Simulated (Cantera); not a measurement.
Cantera with NASA thermochemical tables; ideal gases at 1 bar, condensed phases pure. Values are per mole of reaction as written; species without (g) are pure solids or liquids, kept so even where they would boil at 1 bar. TiO: taken at fixed stoichiometry.

Problem. Between 523 and 1123 K, where is each reaction favourable under standard conditions?
- 2 H₂(g) + 2 Ti + 2 CO(g) → 2 TiO + C₂H₄(g)
- 3 H₂O(g) + Ti₄O₇ → 3 H₂O₂(g) + 4 TiO
- C₆H₆(g) + 2 Ti₄O₇ → 3 H₂(g) + 8 TiO + 6 CO(g)

Solution. 
- 2 H₂(g) + 2 Ti + 2 CO(g) → 2 TiO + C₂H₄(g): ΔG° is -585 kJ at 523 K and -319 kJ at 1123 K; it stays negative (K > 1). ΔH° is -812 kJ and ΔS° -440 J/K at 1123 K.
- 3 H₂O(g) + Ti₄O₇ → 3 H₂O₂(g) + 4 TiO: ΔG° is 1512 kJ at 523 K and 1476 kJ at 1123 K; it stays positive (K < 1). ΔH° is 1543 kJ and ΔS° 60 J/K at 1123 K.
- C₆H₆(g) + 2 Ti₄O₇ → 3 H₂(g) + 8 TiO + 6 CO(g): ΔG° is 1096 kJ at 523 K and 379 kJ at 1123 K; it stays positive (K < 1). ΔH° is 1708 kJ and ΔS° 1184 J/K at 1123 K.
